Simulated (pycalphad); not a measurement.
# Effect of B content in Hf-B

All values are pycalphad results on the COST 507 light-alloy database (1999) (1 atm), not direct measurements. The database dates from 1999; later assessments differ in places, in temperatures and in the compounds included. Amounts are mole fractions of atoms.

One of these alloys has its liquidus at 3481 K, its solidus at 2338 K, and holds B2M 0.61, β-boron 0.39 at 1600 K. Which?
A. Hf-6.441B (wt.%)
B. Hf-19.31B (wt.%)
C. Hf-3.865B (wt.%)

B, Hf-19.31B (wt.%). The others: Hf-3.865B (wt.%), liquidus 3093, solidus 2154; Hf-6.441B (wt.%), liquidus 3494, solidus 2377

Database names, with the compositions (at.%) that they take in these runs: B2M: B 67 Hf 33.
